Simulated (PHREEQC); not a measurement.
Part of a PHREEQC output (ion-association model, wateq4f.dat) (species under 1e-09 mol/kgw left out):

```
Initial solution 1.

-----------------------------Solution composition------------------------------

	Elements           Molality       Moles

	C(4)              7.600e-01   7.600e-01
	Na                7.600e-01   7.600e-01

----------------------------Description of solution----------------------------

                                       pH  =   7.692      Charge balance
                                       pe  =   4.000
                        Activity of water  =   0.976
                 Ionic strength (mol/kgw)  =   6.571e-01
                       Mass of water (kg)  =   1.000e+00
                 Total alkalinity (eq/kg)  =   7.600e-01
                       Total CO2 (mol/kg)  =   7.600e-01
                       Temperature (°C)  =  25.00
                  Electrical balance (eq)  =   1.939e-16
 Percent error, 100*(Cat-|An|)/(Cat+|An|)  =   0.00
                               Iterations  =   8
                                  Total H  = 1.117381e+02
                                  Total O  = 5.776904e+01

----------------------------Distribution of species----------------------------

                                               Log       Log       Log    mole V
   Species          Molality    Activity  Molality  Activity     Gamma  cm³/mol

   OH-             7.866e-07   4.806e-07    -6.104    -6.318    -0.214     (0)
   H+              2.691e-08   2.033e-08    -7.570    -7.692    -0.122      0.00
   H2O             5.551e+01   9.760e-01     1.744    -0.011     0.000     18.07
C(4)          7.600e-01
   HCO3-           6.306e-01   4.267e-01    -0.200    -0.370    -0.170     (0)
   NaHCO3          9.507e-02   1.106e-01    -1.022    -0.956     0.066     (0)
   CO2             1.718e-02   1.998e-02    -1.765    -1.699     0.066     (0)
   NaCO3-          1.248e-02   8.448e-03    -1.904    -2.073    -0.170     (0)
   CO3-2           4.694e-03   9.844e-04    -2.328    -3.007    -0.678     (0)
Na            7.600e-01
   Na+             6.524e-01   4.609e-01    -0.185    -0.336    -0.151     (0)
   NaHCO3          9.507e-02   1.106e-01    -1.022    -0.956     0.066     (0)
   NaCO3-          1.248e-02   8.448e-03    -1.904    -2.073    -0.170     (0)

------------------------------Saturation indices-------------------------------

  Phase               SI** log IAP   log K(298 K,   1 atm)

  CO2(g)           -0.23     -1.70   -1.47  CO2
  H2(g)           -23.38    -26.53   -3.15  H2
  H2O(g)           -1.52     -0.01    1.51  H2O
  Nahcolite        -0.16     -0.71   -0.55  NaHCO3
  Natron           -2.47     -3.79   -1.31  Na2CO3:10H2O
  O2(g)           -36.44    -39.33   -2.89  O2
  Thermonatrite    -3.82     -3.69    0.12  Na2CO3:H2O
  Trona            -3.61     -4.41   -0.80  NaHCO3:Na2CO3:2H2O

**For a gas, SI = log10(fugacity). Fugacity = pressure * phi / 1 atm.
  For ideal gases, phi = 1.
```

What share of the Na does its main species hold, and what mean charge does dissolved Na carry?

Na+ holds 86 % of the Na; over all its species the charge per Na is 0.84.

This is a speciation only: nothing precipitates in the calculation. Species that the database lacks are ignored. Rows of some solids may be left out of the saturation table. The pe isn't typed and stays at its default of 4, so the indices of metals, sulfur and redox gases mean little.
